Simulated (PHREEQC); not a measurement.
PHREEQC input (ion-association model, wateq4f.dat):

```
SOLUTION 1
  temp 25
  units mol/kgw
  pH 7 charge
  Cl 0.02374
  Cd 0.0036
  Cu(2) 0.0082
  Na 8.9e-05
END
```

Output (species under 1e-12 mol/kgw left out):

```
Initial solution 1.

-----------------------------Solution composition------------------------------

	Elements           Molality       Moles

	Cd                3.600e-03   3.600e-03
	Cl                2.374e-02   2.374e-02
	Cu(2)             8.200e-03   8.200e-03
	Na                8.900e-05   8.900e-05

----------------------------Description of solution----------------------------

                                       pH  =   4.330      Charge balance
                                       pe  =   4.000
                        Activity of water  =   0.999
                 Ionic strength (mol/kgw)  =   3.112e-02
                       Mass of water (kg)  =   1.000e+00
                 Total alkalinity (eq/kg)  =  -5.100e-05
                       Temperature (°C)  =  25.00
                  Electrical balance (eq)  =   2.000e-14
 Percent error, 100*(Cat-|An|)/(Cat+|An|)  =   0.00
                               Iterations  =   9
                                  Total H  = 1.110125e+02
                                  Total O  = 5.550622e+01

----------------------------Distribution of species----------------------------

                                               Log       Log       Log    mole V
   Species          Molality    Activity  Molality  Activity     Gamma  cm³/mol

   H+              5.361e-05   4.679e-05    -4.271    -4.330    -0.059      0.00
   OH-             2.540e-10   2.138e-10    -9.595    -9.670    -0.075     (0)
   H2O             5.551e+01   9.994e-01     1.744    -0.000     0.000     18.07
Cd            3.600e-03
   CdCl+           1.787e-03   1.515e-03    -2.748    -2.820    -0.072     (0)
   Cd+2            1.698e-03   8.770e-04    -2.770    -3.057    -0.287     (0)
   CdCl2           1.135e-04   1.143e-04    -3.945    -3.942     0.003     (0)
   CdCl3-          1.539e-06   1.305e-06    -5.813    -5.885    -0.072     (0)
   CdOHCl          1.327e-08   1.337e-08    -7.877    -7.874     0.003     (0)
   CdOH+           1.838e-09   1.558e-09    -8.736    -8.807    -0.072     (0)
   Cd2OH+3         2.958e-11   6.693e-12   -10.529   -11.174    -0.645     (0)
Cl            2.374e-02
   Cl-             2.147e-02   1.809e-02    -1.668    -1.743    -0.074     (0)
   CdCl+           1.787e-03   1.515e-03    -2.748    -2.820    -0.072     (0)
   CuCl+           2.476e-04   2.093e-04    -3.606    -3.679    -0.073     (0)
   CdCl2           1.135e-04   1.143e-04    -3.945    -3.942     0.003     (0)
   CuCl2           2.019e-06   2.033e-06    -5.695    -5.692     0.003     (0)
   CdCl3-          1.539e-06   1.305e-06    -5.813    -5.885    -0.072     (0)
   CdOHCl          1.327e-08   1.337e-08    -7.877    -7.874     0.003     (0)
   CuCl3-          1.544e-10   1.305e-10    -9.811    -9.884    -0.073     (0)
Cu(2)         8.200e-03
   Cu+2            7.948e-03   4.297e-03    -2.100    -2.367    -0.267     (0)
   CuCl+           2.476e-04   2.093e-04    -3.606    -3.679    -0.073     (0)
   CuCl2           2.019e-06   2.033e-06    -5.695    -5.692     0.003     (0)
   CuOH+           1.086e-06   9.180e-07    -5.964    -6.037    -0.073     (0)
   Cu2(OH)2+2      7.139e-07   3.688e-07    -6.146    -6.433    -0.287     (0)
   Cu(OH)2         4.068e-08   4.097e-08    -7.391    -7.388     0.003     (0)
   CuCl3-          1.544e-10   1.305e-10    -9.811    -9.884    -0.073     (0)
Na            8.900e-05
   Na+             8.900e-05   7.563e-05    -4.051    -4.121    -0.071     (0)

------------------------------Saturation indices-------------------------------

  Phase               SI** log IAP   log K(298 K,   1 atm)

  Atacamite        -0.83      6.51    7.34  Cu2(OH)3Cl
  Cd(gamma)       -24.65    -11.06   13.59  Cd
  Cd(OH)2          -8.05      5.60   13.65  Cd(OH)2
  Cd(OH)2(a)       -8.13      5.60   13.73  Cd(OH)2
  CdCl2            -5.86     -6.54   -0.68  CdCl2
  CdCl2:2.5H2O     -4.60     -6.54   -1.94  CdCl2:2.5H2O
  CdCl2:H2O        -4.83     -6.54   -1.71  CdCl2:H2O
  CdMetal         -24.55    -11.06   13.49  Cd
  CdOHCl           -3.99     -0.47    3.52  CdOHCl
  Cu(OH)2          -2.35      6.29    8.64  Cu(OH)2
  H2(g)           -16.66    -19.81   -3.15  H2
  H2O(g)           -1.51     -0.00    1.51  H2O
  Halite           -7.45     -5.86    1.58  NaCl
  Melanothallite   -9.58     -5.85    3.73  CuCl2
  Monteponite      -8.17      5.60   13.77  CdO
  O2(g)           -49.87    -52.76   -2.89  O2
  Tenorite         -1.33      6.29    7.62  CuO

**For a gas, SI = log10(fugacity). Fugacity = pressure * phi / 1 atm.
  For ideal gases, phi = 1.
```

This is a speciation only: nothing precipitates in the calculation. Rows of some solids may be left out of the saturation table. The pe isn't typed and stays at its default of 4, so the indices of metals, sulfur and redox gases mean little.
